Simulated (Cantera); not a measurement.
A Cantera script and what it prints.

```python
import numpy as np
import cantera as ct

gas_names = """
    Electron C C+ C- CF CF+ CF2 CF2+ CF3 CF3+ CF4 CH CH+ CHF3 CH2 CH2F2 CH3 CH3F CH4 C2 C2+ C2- C2F2
    C2F4 C2H C2HF C2H2,acetylene C2H2,vinylidene C2H3,vinyl C2H4 C2H5 C2H6 C3 C3H3,propargyl C3H4,allene
    C3H4,propyne C3H4,cyclo- C3H5,allyl C3H6,propylene C3H6,cyclo- C3H7,n-propyl C3H7,i-propyl C3H8 C4
    C4H2 C4H4,1,3-cyclo- C4H6,butadiene C4H6,2-butyne C4H6,cyclo- C4H8,1-butene C4H8,cis2-buten
    C4H8,tr2-butene C4H8,isobutene C4H8,cyclo- C4H9,n-butyl C4H9,i-butyl C4H9,s-butyl C4H9,t-butyl
    C4H10,isobutane C4H10,n-butane C5 C5H6,1,3cyclo- C5H8,cyclo- C5H10,1-pentene C5H10,cyclo-
    C5H11,pentyl C5H11,t-pentyl C5H12,n-pentane C5H12,i-pentane CH3C(CH3)2CH3 C6H2 C6H5,phenyl C6H6
    C6H10,cyclo- C6H12,1-hexene C6H12,cyclo- C6H13,n-hexyl C7H7,benzyl C7H8 C7H14,1-heptene
    C7H15,n-heptyl C7H16,n-heptane C8H8,styrene C8H10,ethylbenz C8H16,1-octene C8H17,n-octyl
    C8H18,isooctane C8H18,n-octane C9H19,n-nonyl C10H8,naphthale C10H21,n-decyl C12H9,o-bipheny
    C12H10,bipheny F F+ F- F2 H H+ H- HF H2 H2+ H2- H2F2 H3F3 H4F4 H5F5 H6F6 H7F7
""".split()
cond_names = """
    C(gr) C6H6(L) C7H8(L) C8H18(L),n-octa
""".split()


def load(file, names, dense=False):
    # The tables refer to 1 bar. Condensed volumes are neglected.
    table = {s.name: s for s in ct.Species.list_from_file(file)}
    out = []
    for n in names:
        d = dict(table[n].input_data)
        d["thermo"] = dict(d["thermo"], **{"reference-pressure": 1e5})
        if dense:
            d["equation-of-state"] = {"model": "constant-volume", "density": "1e6 g/cm^3"}
        out.append(ct.Species.from_dict(d))
    return out


gas = ct.Solution(thermo="ideal-gas", species=load("nasa_gas.yaml", gas_names))
cond = {s.name: ct.Solution(thermo="fixed-stoichiometry", species=[s], name=s.name)
        for s in load("nasa_condensed.yaml", cond_names, dense=True)}
atoms = {
    'CHF3': {'C': 1, 'H': 1, 'F': 3},
    'H2': {'H': 2},
}
top_T = {'C(gr)': 4500}  # K; cautious upper limits of use, not melting points


def equilibrate(T, P, feed):
    n = {}
    for name, mol in feed.items():
        for a, k in atoms[name].items():
            n[a] = n.get(a, 0.0) + k * mol
    gas.TPX = T, P, n
    mass = sum(n.values()) * gas.mean_molecular_weight
    gas.equilibrate("TP")
    valid = [c for c in cond.values() if c.min_temp <= T <= top_T.get(c.name, c.max_temp)]
    mix = ct.Mixture([(gas, mass / gas.mean_molecular_weight)] + [(c, 0.0) for c in valid])
    mix.T, mix.P = T, P
    mix.equilibrate("TP", solver="vcs", rtol=1e-11, max_steps=5000)
    return mix


results = []
feed = {'CHF3': 1, 'H2': 10}  # mol
P = 5100  # Pa
for T in [3000, 3250, 3500, 3750, 4000, 4250, 4500, 4750, 5000]:
    mix = equilibrate(T, P, feed)
    results.append((T, P, feed, dict(zip(mix.species_names, mix.species_moles))))
    x = sorted(zip(gas.X, gas.species_names), reverse=True)
    print(f"T = {T:g} K  P = {P:g} Pa  gas = {mix.phase_moles(0):.4g} mol")
    print("   x: " + "  ".join(f"{s} {v:.3e}" for v, s in x if v > 0.001))
    print("   condensed (mol): " + ("  ".join(f"{mix.phase(i).name} {mix.phase_moles(i):.4g}"
          for i in range(1, mix.n_phases) if mix.phase_moles(i) > 1e-12) or "none"))
```

Result:

```
T = 3000 K  P = 5100 Pa  gas = 15.35 mol
   x: H 4.177e-01  H2 3.568e-01  HF 1.939e-01  C2H2,acetylene 1.911e-02  C3 4.888e-03  C2H 3.845e-03  F 1.405e-03
   condensed (mol): none
T = 3250 K  P = 5100 Pa  gas = 17.89 mol
   x: H 6.179e-01  H2 1.889e-01  HF 1.623e-01  C3 8.703e-03  C2H2,acetylene 5.657e-03  F 4.992e-03  C 4.427e-03  C2H 4.415e-03  C2 1.870e-03
   condensed (mol): none
T = 3500 K  P = 5100 Pa  gas = 20.18 mol
   x: H 7.431e-01  HF 1.313e-01  H2 8.076e-02  F 1.629e-02  C 1.337e-02  C3 6.936e-03  C2 3.384e-03  C2H 2.648e-03  CF 1.040e-03
   condensed (mol): none
T = 3750 K  P = 5100 Pa  gas = 21.98 mol
   x: H 7.970e-01  HF 9.276e-02  F 4.223e-02  H2 3.224e-02  C 2.700e-02  C2 3.393e-03  C3 2.641e-03  CF 1.512e-03
   condensed (mol): none
T = 4000 K  P = 5100 Pa  gas = 23.38 mol
   x: H 8.195e-01  F 7.571e-02  HF 5.142e-02  C 3.620e-02  H2 1.348e-02  C2 1.785e-03  CF 1.182e-03
   condensed (mol): none
T = 4250 K  P = 5100 Pa  gas = 24.24 mol
   x: H 8.303e-01  F 9.947e-02  C 3.894e-02  HF 2.367e-02  H2 6.098e-03
   condensed (mol): none
T = 4500 K  P = 5100 Pa  gas = 24.66 mol
   x: H 8.354e-01  F 1.110e-01  C 3.963e-02  HF 1.033e-02  H2 2.977e-03
   condensed (mol): none
T = 4750 K  P = 5100 Pa  gas = 24.84 mol
   x: H 8.376e-01  F 1.160e-01  C 3.983e-02  HF 4.635e-03  H2 1.558e-03
   condensed (mol): none
T = 5000 K  P = 5100 Pa  gas = 24.92 mol
   x: H 8.387e-01  F 1.181e-01  C 3.988e-02  HF 2.202e-03
   condensed (mol): none
```

Cantera equilibrium calculation (NASA polynomials, part measured and part estimated; ideal gas, pure solids and liquids).
